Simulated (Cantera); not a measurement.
Cantera run, input and output.

```python
import numpy as np
import cantera as ct

gas = ct.Solution("gri30.yaml")


def delay(T, t_max=10):
    gas.TPX = T, 180000, {'C2H4': 1, 'O2': 4.41, 'N2': 27.8}
    reactor = ct.IdealGasConstPressureReactor(gas, clone=False)
    net = ct.ReactorNet([reactor])
    net.rtol, net.atol = 1e-8, 1e-16
    while net.time < t_max:
        t_old, T_old = net.time, reactor.T
        net.step()
        if reactor.T > T + 400:  # ignition: a rise of 400 K
            return t_old + (T + 400 - T_old) / (reactor.T - T_old) * (net.time - t_old)
    return np.nan


taus = []
for T in [1250, 1350, 1450, 1550, 1650, 1750]:
    taus.append(delay(T))
    print(f"T0 = {T:6g} K   tau = {taus[-1]:.4e} s")
```

Output:

```
T0 =   1250 K   tau = 1.8975e-04 s
T0 =   1350 K   tau = 7.0428e-05 s
T0 =   1450 K   tau = 3.9269e-05 s
T0 =   1550 K   tau = 2.5526e-05 s
T0 =   1650 K   tau = 1.8053e-05 s
T0 =   1750 K   tau = 1.3498e-05 s
```

Cantera simulation using GRI-Mech 3.0 (53 species, 325 reactions); the numbers are that mechanism's predictions, not measurements. GRI-Mech 3.0 was tuned for natural gas; its chemistry of ethylene as a main component is partial and can be far from experiment.
